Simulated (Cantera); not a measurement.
Thermodynamics of aluminium nitride and oxide growth, feed Al(CH₃)₃ + N₂O + N₂

Charge: 1 mol Al(CH₃)₃, a varied amount of N₂O, 160 mol N₂, at 23000 Pa.

Cantera equilibrium calculation (NASA polynomials, part measured and part estimated; ideal gas, pure solids and liquids). Candidate condensed phases: Al, AlN, Al₂O₃, C, C₆H₆, C₇H₈, C₈H₁₈, H₂O; 148 gas species. The feed counts by its element totals alone. Mutual solubility and eutectic melting of coexisting phases are not modelled. The numbers say what is thermodynamically allowed, not how fast it happens.

**Question.** Map the stable condensed phases over T = 1275, 1325, 1375, 1425, 1475, 1525, 1575, 1625, 1675, 1725, 1775 K and n(N₂O) in mol = 1.2, 2.2, 3.2, 4.2, 5.2, 6.2, 7.2, 8.1, 9.1.

**Answer.** 
```
T in K \ n(N₂O) in mol
         1.2 2.2 3.2 4.2 5.2 6.2 7.2 8.1 9.1
   1775    A   A   B   B   C   C   C   C   C
   1725    A   A   B   B   C   C   C   C   C
   1675    A   A   B   B   C   C   C   C   C
   1625    A   A   B   B   C   C   C   C   C
   1575    A   A   B   B   C   C   C   C   C
   1525    A   A   B   B   C   C   C   C   C
   1475    A   A   B   B   C   C   C   C   C
   1425    A   A   D   E   C   C   C   C   C
   1375    D   D   E   E   C   C   C   C   C
   1325    D   E   E   E   C   C   C   C   C
   1275    D   E   E   E   C   C   C   C   C
```
A: AlN + C; B: AlN + Al₂O₃; C: Al₂O₃; D: AlN + Al₂O₃ + C; E: Al₂O₃ + C.
